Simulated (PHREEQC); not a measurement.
**Spent oxide etchant: speciation**

Consider water at 23 °C with 0.023 mol/kgw HF, 0.00088 mol/kgw (NH4)2SiF6, 0.036 mol/kgw NaH2PO4 and 0.0019 mol/kgw H2SO4. It is in equilibrium with CO2 at log p = -3.5 (atm). Otherwise closed; pH follows from the charge balance.

The numbers come from PHREEQC with the ion-association model, phreeqc.dat.

This is a speciation only: nothing precipitates in the calculation.

Q: What pH does the model give?

A: pH 2.65.

Q: In which forms is F present?

A: HF 57 %, F- 22 %, SiF6-2 19 %, HF2- 2.6 % of the F.

Species that the database lacks are ignored. SiF6-2 is the database's only silicon fluoride.
